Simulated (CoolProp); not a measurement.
A single-stage vapour-compression cycle with the fluid: evaporating at 266.15 K (dew point), condensing at 323.15 K (bubble point), superheat 2 K, subcooling 5 K, compressor efficiency 0.75, no pressure losses. The same conditions are run with several fluids, on thermodynamics alone (safety and materials aside).

Computed with CoolProp (reference Helmholtz-energy equation of state of each fluid (R134a: Tillner-Roth 1994; chlorine: Thol 2021; n-perfluoropentane: Gao 2022; R1123: Akasaka 2020; R124: de Vries 1995; CH2F2 (R32): Tillner-Roth 1997)).

```
fluid               cooling COP  pressure ratio  discharge temperature (K)  refrigerating effect (kJ/kg)  volumetric capacity (kJ/m³)
------------------  -----------  --------------  -------------------------  ----------------------------  ---------------------------
R134a                      2.66            5.84                      342.4                           132                         1470
chlorine                    [?]            4.97                      433.9                           [?]                         2150
n-perfluoropentane         2.24            9.56                      323.1                          48.2                          135
R1123                      2.13             [?]                      348.6                           [?]                          [?]
R124                       2.70            6.25                      333.2                           106                          850
CH2F2 (R32)                2.57            4.86                      387.7                           [?]                         3990
```

### Question
What belongs in the gaps?

### Answer

- chlorine, cooling COP: 2.84
- chlorine, refrigerating effect (kJ/kg): 220
- R1123, pressure ratio: 4.30
- R1123, refrigerating effect (kJ/kg): 95.8
- R1123, volumetric capacity (kJ/m³): 3680
- CH2F2 (R32), refrigerating effect (kJ/kg): 230

The compression ends wet for: n-perfluoropentane.
